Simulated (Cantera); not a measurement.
Cantera run:

```python
import numpy as np
import cantera as ct

gas_names = """
    C CH CH2 CH3 CH2OH CH3O CH4 CH3OH CN CO CO2 COOH C2 C2H CHCO,ketyl C2H2,acetylene C2H2,vinylidene
    CH2CO,ketene C2H3,vinyl CH3CN CH3CO,acetyl C2H4 C2H4O,ethylen CH3CHO,ethanal CH3COOH (HCOOH)2 C2H5
    C2H6 CH3OCH3 C2H5OH CCN CNC C2N2 C2O C3 C3H3,propargyl C3H4,allene C3H4,propyne C3H4,cyclo-
    C3H5,allyl C3H6,propylene C3H6,cyclo- C3H6O C3H7,n-propyl C3H7,i-propyl C3H8 C3H8O,1propanol
    C3H8O,2propanol C3O2 C4 C4H2 C4H4,1,3-cyclo- C4H6,butadiene C4H6,2-butyne C4H6,cyclo- C4H8,1-butene
    C4H8,cis2-buten C4H8,tr2-butene C4H8,isobutene C4H8,cyclo- (CH3COOH)2 C4H9,n-butyl C4H9,i-butyl
    C4H9,s-butyl C4H9,t-butyl C4H10,isobutane C4H10,n-butane C4N2 C5 C5H6,1,3cyclo- C5H8,cyclo-
    C5H10,1-pentene C5H10,cyclo- C5H11,pentyl C5H11,t-pentyl C5H12,n-pentane C5H12,i-pentane
    CH3C(CH3)2CH3 C6H2 C6H5,phenyl C6H5O,phenoxy C6H6 C6H5OH,phenol C6H10,cyclo- C6H12,1-hexene
    C6H12,cyclo- C6H13,n-hexyl C7H7,benzyl C7H8 C7H8O,cresol C7H14,1-heptene C7H15,n-heptyl
    C7H16,n-heptane C8H8,styrene C8H10,ethylbenz C8H16,1-octene C8H17,n-octyl C8H18,isooctane
    C8H18,n-octane C9H19,n-nonyl C10H8,naphthale C10H21,n-decyl C12H9,o-bipheny C12H10,bipheny Cu CuO
    Cu2 H HCN HCO HCCN HNC HNCO HNO HNO2 HNO3 HO2 H2 HCHO,formaldehy HCOOH H2O H2O2 N NCO NH NH2 NH3
    NH2OH NO NO2 NO3 N2 N2H2 N2H4 N2O O OH O2 O3
""".split()
cond_names = """
    C(gr) C6H6(L) C7H8(L) C8H18(L),n-octa Cu(cr) Cu(L) CuO(s) CuO2H2(s) Cu2O(s) Cu2O(L) H2O(s) H2O(L)
""".split()


def load(file, names, dense=False):
    # The tables refer to 1 bar. Condensed volumes are neglected.
    table = {s.name: s for s in ct.Species.list_from_file(file)}
    out = []
    for n in names:
        d = dict(table[n].input_data)
        d["thermo"] = dict(d["thermo"], **{"reference-pressure": 1e5})
        if dense:
            d["equation-of-state"] = {"model": "constant-volume", "density": "1e6 g/cm^3"}
        out.append(ct.Species.from_dict(d))
    return out


gas = ct.Solution(thermo="ideal-gas", species=load("nasa_gas.yaml", gas_names))
cond = {s.name: ct.Solution(thermo="fixed-stoichiometry", species=[s], name=s.name)
        for s in load("nasa_condensed.yaml", cond_names, dense=True)}
atoms = {
    'Cu': {'Cu': 1},
    'NH3': {'N': 1, 'H': 3},
    'CO': {'C': 1, 'O': 1},
}
top_T = {'C(gr)': 4500, 'CuO(s)': 1390}  # K; cautious upper limits of use, not melting points


def equilibrate(T, P, feed):
    n = {}
    for name, mol in feed.items():
        for a, k in atoms[name].items():
            n[a] = n.get(a, 0.0) + k * mol
    gas.TPX = T, P, n
    mass = sum(n.values()) * gas.mean_molecular_weight
    gas.equilibrate("TP")
    valid = [c for c in cond.values() if c.min_temp <= T <= top_T.get(c.name, c.max_temp)]
    mix = ct.Mixture([(gas, mass / gas.mean_molecular_weight)] + [(c, 0.0) for c in valid])
    mix.T, mix.P = T, P
    mix.equilibrate("TP", solver="vcs", rtol=1e-11, max_steps=5000)
    return mix


results = []
T = 1825  # K
P = 101325  # Pa
for m in [2.1, 2.6, 3.1, 3.7, 4.4, 5.2, 6.2, 7.5, 8.9, 11, 13, 15]:
    feed = {'Cu': 1, 'NH3': 0.27, 'CO': m}  # mol
    mix = equilibrate(T, P, feed)
    results.append((T, P, feed, dict(zip(mix.species_names, mix.species_moles))))

top = {s: max(r[3][s] / sum(r[3][g] for g in gas_names) for r in results) for s in gas_names}
cols = sorted((s for s in top if top[s] > 1e-05), key=lambda s: -top[s])[:9]
seen = [c for c in cond_names if any(r[3].get(c, 0) > 1e-12 for r in results)]
print("log10 of partial pressures in bar; condensed amounts in mol")
print(f"{'n(CO)':>10s}" + "".join(f"{s[:9]:>10s}" for s in cols + seen))
for T, P, feed, n in results:
    ng = sum(n[g] for g in gas_names)
    print(f"{feed['CO']:10.4g}" + "".join(f"{np.log10(max(n[s] / ng * P / 1e5, 1e-99)):10.3f}" for s in cols)
          + "".join(f"{n.get(c, 0):10.4g}" for c in seen))
```

Output:

```
log10 of partial pressures in bar; condensed amounts in mol
     n(CO)        CO        H2        N2        Cu       HCN         H       CO2       H2O     Cu(L)
       2.1    -0.094    -0.810    -1.287    -3.143    -3.693    -3.761    -3.894    -4.017    0.9981
       2.6    -0.077    -0.885    -1.362    -3.143    -3.732    -3.799    -3.896    -4.111    0.9978
       3.1    -0.064    -0.949    -1.426    -3.143    -3.765    -3.831    -3.902    -4.194    0.9974
       3.7    -0.054    -1.015    -1.493    -3.143    -3.800    -3.864    -3.913    -4.281     0.997
       4.4    -0.045    -1.082    -1.559    -3.143    -3.835    -3.897    -3.926    -4.370    0.9965
       5.2    -0.038    -1.147    -1.624    -3.143    -3.870    -3.930    -3.942    -4.458    0.9959
       6.2    -0.031    -1.217    -1.694    -3.143    -3.907    -3.965    -3.962    -4.554    0.9952
       7.5    -0.025    -1.294    -1.771    -3.143    -3.947    -4.003    -3.985    -4.661    0.9943
       8.9    -0.020    -1.363    -1.841    -3.143    -3.984    -4.038    -4.009    -4.759    0.9933
        11    -0.015    -1.451    -1.928    -3.143    -4.031    -4.081    -4.041    -4.883    0.9918
        13    -0.012    -1.520    -1.998    -3.143    -4.067    -4.116    -4.067    -4.982    0.9903
        15    -0.010    -1.580    -2.058    -3.143    -4.099    -4.146    -4.091    -5.068    0.9889
```

These are equilibrium values from Cantera (NASA tables, ideal gas, pure condensed phases), not measurements of a reactor.
